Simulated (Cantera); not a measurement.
A closed system holds: 1 mol Ti(NMe₂)₄, 1.3 mol CH₄, 15 mol N₂, held at 1.33 mbar.

Equilibrium computed with Cantera from the NASA thermochemical tables; the gas is ideal and each condensed phase is pure. Candidate condensed phases: C, C₆H₆, C₇H₈, C₈H₁₈, Ti, TiC, TiN; 93 gas species. The feed counts by its element totals alone. TiN: taken at fixed stoichiometry. Rates play no part. All values below are at 850 °C.

Base state: N₂ 0.531, H₂ 0.469, HCN 1.49e-5 (mole fractions); condensed: C(graphite) + TiN(s).

Task: What changes in the equilibrium state with this change: Ti(NMe₂)₄ replaced by Ti(OiPr)₄?

Result: 
```
species            before    after
----------------  -------  -------
H₂                  0.469    0.473
N₂                  0.531    0.413
CO                      0    0.114
HCN               1.49e-5  1.32e-5
C(graphite), mol     9.30     9.30
TiN(s), mol          1.00     1.00
```
Further candidate phases: H₂O, TiO, TiO₂, Ti₂O₃, Ti₃O₅, Ti₄O₇.
